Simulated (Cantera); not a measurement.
A perfectly stirred reactor is fed with C2H6 : O2 : N2 = 1 : 5.38 : 14.5 (molar parts), equivalence ratio 0.65, at 1.10 bar; it is adiabatic with a 600 K inlet, and is followed from long to short residence time, starting on the burning branch (τ in s: 0.12, 0.043, 0.016, 0.0059, 0.0022, 0.00081, 0.0003, 0.00011, 4.1e-05, 1.5e-05, 5.7e-06).

Cantera simulation using GRI-Mech 3.0 (53 species, 325 reactions); the numbers are that mechanism's predictions, not measurements.

Task: Predict: blow-out, bracketed by the residence times tried; x(C2H6) at τ = 0.120 s; x(O2) at τ = 0.120 s; x(CO2) at τ = 0.120 s; x(NO2) at τ = 0.120 s; x(CH3) at τ = 0.120 s; x(C2H6) at τ = 0.810 ms; x(O2) at τ = 0.810 ms; x(CO2) at τ = 0.810 ms; x(NO2) at τ = 0.810 ms; x(CH3) at τ = 0.810 ms.

Result: 
- blow-out, bracketed by the residence times tried: burning at 41.0 µs, out at 15.0 µs
- x(C2H6) at τ = 0.120 s: 1.09e-7
- x(O2) at τ = 0.120 s: 0.0852
- x(CO2) at τ = 0.120 s: 0.0900
- x(NO2) at τ = 0.120 s: 3.45e-6
- x(CH3) at τ = 0.120 s: 3.22e-7
- x(C2H6) at τ = 0.810 ms: 1.05e-5
- x(O2) at τ = 0.810 ms: 0.0901
- x(CO2) at τ = 0.810 ms: 0.0790
- x(NO2) at τ = 0.810 ms: 5.93e-8
- x(CH3) at τ = 0.810 ms: 1.42e-5
